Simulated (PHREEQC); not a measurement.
Consider water at 43 °C with 0.052 mol HF, 0.041 mol NH4HF2, 0.043 mol H2SiF6 and 0.13 mol H3PO4 per kg of water. Closed to the air; pH follows from the charge balance.

Model: ion-association model, wateq4f.dat, run in PHREEQC.

Each row changes one thing in this solution. Precipitation was switched off in this run.

| case | pH | ionic strength (mol/kgw) | H3PO4 (mol/kgw) | HF (mol/kgw) | H2PO4- (mol/kgw) | H2F2 (mol/kgw) | SI of Quartz (SiO2) |
|---|---|---|---|---|---|---|---|
| as made | 1.29 | 0.148 | 0.113 | 0.102 | 0.0167 | 0.0145 | -4.44 |
| temperature from 43 to 25 °C | 1.27 | 0.150 | 0.111 | 0.0888 | 0.0191 | 0.0213 | -5.32 |
| 0.0049 mol/kgw TMAH added | 1.32 | 0.149 | 0.112 | 0.102 | 0.0177 | 0.0144 | -4.49 |
| diluted 2-fold with water | 1.52 | 0.0783 | 0.0526 | 0.0566 | 0.0124 | 0.00434 | -3.52 |
| HF left out | 1.29 | 0.147 | 0.113 | 0.0679 | 0.0169 | 0.00635 | -3.37 |

Complexes and solids missing from the database can't appear. (CH3)4N+ isn't in the database: it is added as a free cation with an ion size of 4 Å. wateq4f.dat counts part of the HF as a dimer, H2F2, which phreeqc.dat doesn't know; its constant is uncertain. H3PO4, which wateq4f.dat lacks, is added to it with the constant of phreeqc.dat. Constants without temperature data keep their 25 °C values here. SiF6-2 is the database's only silicon fluoride.
